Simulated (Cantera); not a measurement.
## Fluorocarbon and chlorocarbon gases: CCl₄ + HCl

Input: 1 mol CCl₄, 1.3 mol HCl, held at 4.30 mbar.

Cantera equilibrium calculation (NASA polynomials, part measured and part estimated; ideal gas, pure solids and liquids). Candidate condensed phases: C, C₆H₆, C₇H₈, C₈H₁₈; 91 gas species. The tables' values for CCl are old estimates; treat these amounts as uncertain. The numbers say what is thermodynamically allowed, not how fast it happens.

From 1425 K to 2825 K the condensed part is C(graphite). From 3025 K to 3425 K nothing is condensed. The main C-bearing gas is C₂Cl₂ at 1425 K and C at 3425 K.

```tsv
T (K)	x Cl	x Cl₂	x HCl	x H	x C	x C₃	x C₂	n C(graphite)
1425	0.312	0.355	0.332	9.43e-9	<1e-12	<1e-12	<1e-12	1.000
1625	0.625	0.104	0.271	3.95e-7	<1e-12	<1e-12	<1e-12	1.000
1825	0.732	0.0183	0.250	1.17e-5	1.13e-10	5.66e-11	4.68e-12	1.000
2025	0.750	0.00368	0.246	0.000210	1.21e-8	1.18e-8	1.01e-9	1.000
2225	0.755	0.000956	0.242	0.00227	5.51e-7	9.27e-7	8.13e-8	1.000
2425	0.762	0.000312	0.219	0.0153	1.34e-5	3.47e-5	3.15e-6	0.999
2625	0.778	0.000124	0.154	0.0581	0.000199	0.000735	6.93e-5	0.982
2825	0.784	5.47e-5	0.0737	0.120	0.00201	0.00996	0.000977	0.776
3025	0.755	2.46e-5	0.0258	0.157	0.0112	0.0400	0.00544	0
3225	0.746	1.27e-5	0.00912	0.173	0.0307	0.0304	0.00907	0
3425	0.728	6.93e-6	0.00333	0.175	0.0661	0.0163	0.0110	0
```
x: gas mole fraction; n: condensed amount in mol.
